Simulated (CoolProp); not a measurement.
The fluid at 369.17 K and 0.0175 MPa (gas) is heated at constant pressure to 510.6 K. The same conditions are run with several fluids, on thermodynamics alone (safety and materials aside).

Values from CoolProp's reference Helmholtz-energy equation of state of each fluid (hexamethyldisiloxane (MM): Thol 2016; propane: Lemmon 2009; 1-butene: Lemmon 2005).

| fluid | heat (kJ/kg) | final density (kg/m³) |
|---|---|---|
| hexamethyldisiloxane (MM) | 264 | (withheld) |
| propane | (withheld) | 0.182 |
| 1-butene | 293 | (withheld) |

### Question
Some entries are withheld; supply them.

### Answer

- hexamethyldisiloxane (MM), final density (kg/m³): 0.672
- propane, heat (kJ/kg): 324
- 1-butene, final density (kg/m³): 0.231
